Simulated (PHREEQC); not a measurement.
PHREEQC input (ion-association model, wateq4f.dat):

```
SOLUTION 1
  temp 25
  units mol/kgw
  pH 7 charge
  S(6) 0.568
  Li 1.04
  K 0.096
END
```

Output (species under 1e-12 mol/kgw left out):

```
Initial solution 1.

-----------------------------Solution composition------------------------------

	Elements           Molality       Moles

	K                 9.600e-02   9.600e-02
	Li                1.040e+00   1.040e+00
	S(6)              5.680e-01   5.680e-01

----------------------------Description of solution----------------------------

                                       pH  =   7.362      Charge balance
                                       pe  =   4.000
                        Activity of water  =   0.975
                 Ionic strength (mol/kgw)  =   1.275e+00
                       Mass of water (kg)  =   1.000e+00
                 Total alkalinity (eq/kg)  =   9.874e-17
                       Temperature (°C)  =  25.00
                  Electrical balance (eq)  =   8.446e-11
 Percent error, 100*(Cat-|An|)/(Cat+|An|)  =   0.00
                               Iterations  =   6
                                  Total H  = 1.110124e+02
                                  Total O  = 5.777822e+01

----------------------------Distribution of species----------------------------

                                               Log       Log       Log    mole V
   Species          Molality    Activity  Molality  Activity     Gamma  cm³/mol

   OH-             3.996e-07   2.244e-07    -6.398    -6.649    -0.251     (0)
   H+              5.902e-08   4.348e-08    -7.229    -7.362    -0.133      0.00
   H2O             5.551e+01   9.747e-01     1.744    -0.011     0.000     18.07
K             9.600e-02
   K+              7.304e-02   4.286e-02    -1.136    -1.368    -0.231     (0)
   KSO4-           2.296e-02   1.477e-02    -1.639    -1.831    -0.192     (0)
Li            1.040e+00
   Li+             8.485e-01   5.625e-01    -0.071    -0.250    -0.179     (0)
   LiSO4-          1.915e-01   1.204e-01    -0.718    -0.919    -0.202     (0)
S(6)          5.680e-01
   SO4-2           3.535e-01   4.902e-02    -0.452    -1.310    -0.858     (0)
   LiSO4-          1.915e-01   1.204e-01    -0.718    -0.919    -0.202     (0)
   KSO4-           2.296e-02   1.477e-02    -1.639    -1.831    -0.192     (0)
   HSO4-           3.406e-07   2.072e-07    -6.468    -6.684    -0.216     (0)

------------------------------Saturation indices-------------------------------

  Phase               SI** log IAP   log K(298 K,   1 atm)

  H2(g)           -22.72    -25.87   -3.15  H2
  H2O(g)           -1.52     -0.01    1.51  H2O
  O2(g)           -37.76    -40.66   -2.89  O2

**For a gas, SI = log10(fugacity). Fugacity = pressure * phi / 1 atm.
  For ideal gases, phi = 1.
```

No solid was allowed to form. Ionic strength above about 0.7 mol/kgw puts this run outside the model's range. Rows of some solids may be left out of the saturation table. The pe isn't typed and stays at its default of 4, so the indices of metals, sulfur and redox gases mean little.
